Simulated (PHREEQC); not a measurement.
PHREEQC input (ion-association model, phreeqc.dat):

```
SOLUTION 1
  temp 20
  units mol/kgw
  pH 7 charge
  Cl 0.13116
  Na 0.00066
  Cu(2) 0.00025
END
```

Output:

```
Initial solution 1.

-----------------------------Solution composition------------------------------

	Elements           Molality       Moles

	Cl                1.312e-01   1.312e-01
	Cu(2)             2.500e-04   2.500e-04
	Na                6.600e-04   6.600e-04

----------------------------Description of solution----------------------------

                                       pH  =   0.975      Charge balance
                                       pe  =   4.000
    Specific Conductance (µS/cm,  20°C)  = 40355
                        Density (g/cm³)  =   1.00063
                               Volume (L)  =   1.00418
                        Activity of water  =   0.996
                 Ionic strength (mol/kgw)  =   1.314e-01
                       Mass of water (kg)  =   1.000e+00
                 Total alkalinity (eq/kg)  =  -1.300e-01
                       Temperature (°C)  =  20.00
                  Electrical balance (eq)  =   9.621e-14
 Percent error, 100*(Cat-|An|)/(Cat+|An|)  =   0.00
                               Iterations  =  10
                                  Total H  = 1.111424e+02
                                  Total O  = 5.550622e+01

----------------------------Distribution of species----------------------------

                                               Log       Log       Log    mole V
   Species          Molality    Activity  Molality  Activity     Gamma  cm³/mol

   H+              1.300e-01   1.060e-01    -0.886    -0.975    -0.089      0.00
   OH-             8.662e-14   6.429e-14   -13.062   -13.192    -0.129     -3.89
   H2O             5.551e+01   9.955e-01     1.744    -0.002     0.000     18.05
Cl            1.312e-01
   Cl-             1.311e-01   9.815e-02    -0.882    -1.008    -0.126     18.20
   CuCl+           2.312e-05   1.737e-05    -4.636    -4.760    -0.124      2.38
   CuCl2           8.407e-07   8.665e-07    -6.075    -6.062     0.013     24.79
   CuCl3-          3.671e-10   2.757e-10    -9.435    -9.559    -0.124     (0)
   CuCl4-2         3.478e-13   1.206e-13   -12.459   -12.919    -0.460     (0)
Cu(2)         2.500e-04
   Cu+2            2.260e-04   8.434e-05    -3.646    -4.074    -0.428    -25.87
   CuCl+           2.312e-05   1.737e-05    -4.636    -4.760    -0.124      2.38
   CuCl2           8.407e-07   8.665e-07    -6.075    -6.062     0.013     24.79
   CuCl3-          3.671e-10   2.757e-10    -9.435    -9.559    -0.124     (0)
   CuOH+           1.054e-11   7.921e-12   -10.977   -11.101    -0.124     (0)
   CuCl4-2         3.478e-13   1.206e-13   -12.459   -12.919    -0.460     (0)
   Cu(OH)2         1.508e-16   1.554e-16   -15.822   -15.809     0.013     (0)
   Cu2(OH)2+2      4.762e-17   1.657e-17   -16.322   -16.781    -0.458     (0)
   Cu(OH)3-        1.145e-28   8.794e-29   -27.941   -28.056    -0.115     (0)
   Cu(OH)4-2       4.735e-40   1.648e-40   -39.325   -39.783    -0.458     (0)
H(0)          1.624e-13
   H2              8.120e-14   8.369e-14   -13.090   -13.077     0.013     28.61
Na            6.600e-04
   Na+             6.600e-04   5.091e-04    -3.180    -3.293    -0.113     -1.31
   NaOH            3.176e-27   3.273e-27   -26.498   -26.485     0.013     (0)
O(0)          0.000e+00
   O2              0.000e+00   0.000e+00   -67.884   -67.870     0.013     29.98

------------------------------Saturation indices-------------------------------

  Phase               SI** log IAP   log K(293 K,   1 atm)

  H2(g)            -9.99    -13.08   -3.09  H2
  H2O(g)           -1.64     -0.00    1.63  H2O
  Halite           -5.87     -4.30    1.57  NaCl
  O2(g)           -65.02    -67.87   -2.85  O2

**For a gas, SI = log10(fugacity). Fugacity = pressure * phi / 1 atm.
  For ideal gases, phi = 1.
```

No solid was allowed to form. Species that the database lacks are ignored. Rows of some solids may be left out of the saturation table. The pe isn't typed and stays at its default of 4, so the indices of metals, sulfur and redox gases mean little.
